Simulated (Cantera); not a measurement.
What does this Cantera script print?

```python
import numpy as np
import cantera as ct

gas = ct.Solution("gri30.yaml")
gas.TPX = 575, 1000000, {'C2H6': 1, 'O2': 4.38, 'N2': 16.4}
flame = ct.FreeFlame(gas, width=0.008)
flame.set_refine_criteria(ratio=3, slope=0.08, curve=0.16)
flame.transport_model = "mixture-averaged"
flame.solve(loglevel=0, auto=True)
z, T = flame.grid, flame.T
thick = (T[-1] - T[0]) / np.gradient(T, z).max()
show = ['C2H6', 'O2', 'C2H4', 'CH4', 'CH3', 'NO']
print(f"laminar burning velocity  {flame.velocity[0] * 100:.3f} cm/s")
print(f"burnt temperature         {T[-1]:.1f} K")
print(f"thermal thickness         {thick * 1e3:.4f} mm")
print(f"grid points               {len(z)}")
z0 = z[flame.heat_release_rate.argmax()]
print(f"{'z/mm':>9s}{'T/K':>9s}{'u/(m/s)':>9s}" + "".join(f"{s:>11s}" for s in show))
rows = []
for k in (-3, -2, -1.5, -1, -0.5, -0.25, 0, 0.25, 0.5, 1, 2, 4, 8):
    zz = z0 + k * thick
    rows.append([k * thick, np.interp(zz, z, T), np.interp(zz, z, flame.velocity),
                 *(np.interp(zz, z, flame.X[gas.species_index(s)]) for s in show)])
    print(f"{rows[-1][0] * 1e3:9.3f}{rows[-1][1]:9.1f}{rows[-1][2]:9.3f}" + "".join(f"{x:11.3e}" for x in rows[-1][3:]))
```

Output:

```
laminar burning velocity  54.644 cm/s
burnt temperature         2252.1 K
thermal thickness         0.0546 mm
grid points               142
     z/mm      T/K  u/(m/s)       C2H6         O2       C2H4        CH4        CH3         NO
   -0.164    576.2    0.548  4.587e-02  2.008e-01  2.692e-06  2.087e-06  2.469e-12  4.398e-10
   -0.109    581.4    0.554  4.577e-02  2.002e-01  1.684e-05  1.021e-05  1.828e-11  2.440e-09
   -0.082    597.1    0.570  4.550e-02  1.986e-01  7.340e-05  3.339e-05  1.502e-10  9.814e-09
   -0.055    675.3    0.648  4.374e-02  1.910e-01  4.717e-04  1.416e-04  7.654e-09  6.914e-08
   -0.027   1033.4    1.008  3.088e-02  1.557e-01  3.275e-03  6.184e-04  9.700e-06  1.003e-06
   -0.014   1402.9    1.386  1.310e-02  1.177e-01  5.680e-03  1.089e-03  3.541e-04  3.546e-06
    0.000   1781.7    1.775  6.671e-04  7.713e-02  2.192e-03  7.751e-04  5.910e-04  7.564e-06
    0.014   1966.0    1.952  9.810e-07  5.653e-02  7.140e-05  7.524e-05  4.344e-05  1.248e-05
    0.027   2051.8    2.026  4.844e-10  4.906e-02  1.021e-06  3.331e-06  1.889e-06  1.683e-05
    0.055   2142.0    2.102  6.144e-15  4.354e-02  5.713e-10  1.005e-08  6.746e-09  2.300e-05
    0.109   2210.0    2.159  1.635e-20  4.033e-02  6.897e-15  1.748e-12  3.045e-12  3.058e-05
    0.218   2243.2    2.187  3.539e-25  3.899e-02  1.034e-20  1.236e-13  3.396e-13  3.917e-05
    0.437   2252.0    2.195  2.163e-25  3.864e-02  2.855e-23  2.570e-14  6.327e-14  5.127e-05
```

Computed with Cantera and GRI-Mech 3.0 (53 species, 325 reactions). Burning velocities carry a grid error of a few per cent, more on coarse grids.
